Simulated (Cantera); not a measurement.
A freely propagating, adiabatic, planar premixed flame of C₂H₆ : O₂ : N₂ = 1 : 2.33 : 11.7 (molar parts), equivalence ratio 1.5, unburnt at 423 K and 10.0 bar; multicomponent+Soret transport, grid criteria slope 0.08 and curve 0.16, no radiation.

Cantera simulation using GRI-Mech 3.0 (53 species, 325 reactions); the numbers are that mechanism's predictions, not measurements. Burning velocities carry a grid error of a few per cent, more on coarse grids.

Predict: laminar burning velocity; thermal thickness; peak x(CH₃); peak x(C₂H₂); peak x(O).


| Quantity | Result |
|---|---|
| laminar burning velocity | 9.86 cm/s |
| thermal thickness | 0.174 mm |
| peak x(CH₃) | 0.000388 |
| peak x(C₂H₂) | 0.00403 |
| peak x(O) | 1.11e-5 |
